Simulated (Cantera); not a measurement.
A closed system holds: 1 mol C2H2, 0.014 mol O2, 1.6 mol N2, equilibrated at 14000 Pa.

Method: chemical equilibrium by Gibbs-energy minimisation in Cantera with the NASA 1993 tables (ideal gas, pure condensed phases). Candidate condensed phases: C, C6H6, C7H8, C8H18, H2O; 169 gas species. Ions and electrons are included (thermal ionisation). Kinetics and transport are ignored.

Q: At 5000 K, list the 6 most abundant gas species with their mole fractions, and the condensed phases.

A: H 0.359, C 0.296, N2 0.246, N 0.0439, CN 0.0400, C2 0.00820. Condensed: gas only.
